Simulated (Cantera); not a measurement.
Source: NASA polynomial tables (part measured, part estimated), evaluated in Cantera. Values are per mole of reaction as written; species without (g) are pure solids or liquids, kept so even where they would boil at 1 bar. TiO: taken at fixed stoichiometry.

3 Ti₂O₃ = Ti₄O₇ + 2 TiO(g)

| T (K) | ΔH° (kJ) | ΔS° (J/K) | ΔG° (kJ) | log10 K |
|---|---|---|---|---|
| 1098 | 1213.7 | 351.1 | 828.2 | -39.40 |
| 1148 | 1210.3 | 348.1 | 810.7 | -36.89 |
| 1198 | 1206.9 | 345.1 | 793.4 | -34.59 |
| 1248 | 1203.5 | 342.4 | 776.2 | -32.49 |
| 1298 | [?] | [?] | [?] | [?] |
| 1348 | 1196.7 | 337.1 | 742.3 | -28.76 |
| 1398 | 1193.3 | 334.7 | 725.5 | -27.11 |
| 1448 | [?] | [?] | [?] | [?] |
| 1498 | [?] | [?] | [?] | [?] |
| 1548 | 1183.2 | 327.8 | 675.8 | -22.80 |

### Question
Some entries are withheld; supply them.

### Answer

- 1298, ΔH° (kJ): 1200.1
- 1298, ΔS° (J/K): 339.7
- 1298, ΔG° (kJ): 759.2
- 1298, log10 K: -30.55
- 1448, ΔH° (kJ): 1189.9
- 1448, ΔS° (J/K): 332.3
- 1448, ΔG° (kJ): 708.8
- 1448, log10 K: -25.57
- 1498, ΔH° (kJ): 1186.5
- 1498, ΔS° (J/K): 330.0
- 1498, ΔG° (kJ): 692.2
- 1498, log10 K: -24.14
